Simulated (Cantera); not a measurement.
Input (Python, Cantera):

```python
import numpy as np
import cantera as ct

gas = ct.Solution("gri30.yaml")
gas.TPX = 575, 59000, {'C2H6': 1, 'O2': 2.5, 'N2': 9.5}
flame = ct.FreeFlame(gas, width=0.058)
flame.set_refine_criteria(ratio=3, slope=0.08, curve=0.16)
flame.transport_model = "mixture-averaged"
flame.solve(loglevel=0, auto=True)
z, T = flame.grid, flame.T
thick = (T[-1] - T[0]) / np.gradient(T, z).max()
show = ['C2H6', 'O2', 'N2O', 'C2H', 'HO2', 'HCO']
print(f"laminar burning velocity  {flame.velocity[0] * 100:.3f} cm/s")
print(f"burnt temperature         {T[-1]:.1f} K")
print(f"thermal thickness         {thick * 1e3:.4f} mm")
print(f"grid points               {len(z)}")
z0 = z[flame.heat_release_rate.argmax()]
print(f"{'z/mm':>9s}{'T/K':>9s}{'u/(m/s)':>9s}" + "".join(f"{s:>11s}" for s in show))
rows = []
for k in (-3, -2, -1.5, -1, -0.5, -0.25, 0, 0.25, 0.5, 1, 2, 4, 8):
    zz = z0 + k * thick
    rows.append([k * thick, np.interp(zz, z, T), np.interp(zz, z, flame.velocity),
                 *(np.interp(zz, z, flame.X[gas.species_index(s)]) for s in show)])
    print(f"{rows[-1][0] * 1e3:9.3f}{rows[-1][1]:9.1f}{rows[-1][2]:9.3f}" + "".join(f"{x:11.3e}" for x in rows[-1][3:]))
```

It prints:

```
laminar burning velocity  103.901 cm/s
burnt temperature         2200.6 K
thermal thickness         0.5594 mm
grid points               152
     z/mm      T/K  u/(m/s)       C2H6         O2        N2O        C2H        HO2        HCO
   -1.678    575.3    1.043  7.668e-02  1.916e-01  3.485e-13  5.359e-25  3.541e-07  6.541e-18
   -1.119    578.1    1.053  7.627e-02  1.904e-01  4.978e-12  4.117e-22  3.547e-06  1.452e-15
   -0.839    589.8    1.081  7.560e-02  1.883e-01  3.387e-11  1.588e-19  1.783e-05  4.422e-13
   -0.559    667.8    1.243  7.245e-02  1.794e-01  3.624e-10  1.848e-15  1.245e-04  6.698e-10
   -0.280   1086.0    2.101  4.845e-02  1.359e-01  3.970e-09  6.817e-10  3.376e-04  1.566e-06
   -0.140   1475.7    2.946  1.917e-02  9.111e-02  9.553e-09  1.342e-07  2.444e-04  3.027e-05
    0.000   1825.1    3.730  1.347e-03  4.481e-02  1.585e-08  4.093e-06  8.356e-05  7.278e-05
    0.140   2008.0    4.127  1.090e-05  1.747e-02  1.742e-08  7.597e-06  1.068e-05  3.430e-05
    0.280   2070.9    4.252  6.571e-08  6.540e-03  1.627e-08  3.111e-06  1.723e-06  8.646e-06
    0.559   2099.0    4.294  5.790e-11  1.519e-03  1.243e-08  2.038e-07  3.596e-07  4.987e-07
    1.119   2113.2    4.311  1.166e-15  7.515e-04  9.083e-09  1.220e-09  2.159e-07  1.225e-07
    2.238   2129.6    4.339  4.532e-20  5.744e-04  7.651e-09  8.732e-13  1.710e-07  1.059e-07
    4.475   2151.0    4.376  8.763e-24  3.868e-04  6.886e-09  1.660e-16  1.199e-07  8.615e-08
```

Computed with Cantera and GRI-Mech 3.0 (53 species, 325 reactions). Burning velocities carry a grid error of a few per cent, more on coarse grids.
